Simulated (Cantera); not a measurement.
Mixture: CH₃OH : O₂ : N₂ : CO₂ = 1 : 0.833 : 3.13 : 0.16 (molar parts), at 100000 Pa, adiabatic and at constant volume. Ignition delay is the time to a rise of 400 K.

Model: GRI-Mech 3.0 (53 species, 325 reactions), integrated in Cantera. GRI-Mech 3.0 was tuned for natural gas; its chemistry of methanol as a main component is partial and can be far from experiment.

Question: At T0 = 1425 K, what is the delay, and which 5 reactions control it most (d ln τ / d ln k, from doubling and halving each rate constant)?

Answer: The delay is 0.369 ms.
```
reaction                          d ln τ / d ln k  faster rate
--------------------------------  ---------------  -----------
2 OH (+M) <=> H2O2 (+M)                     -0.27  shortens it
CH2O + HO2 <=> H2O2 + HCO                   -0.23  shortens it
CH3 + OH (+M) <=> CH3OH (+M)                -0.22  shortens it
CH2(S) + H2O (+M) <=> CH3OH (+M)            -0.16  shortens it
CH3OH + OH <=> CH3O + H2O                   -0.07  shortens it
```
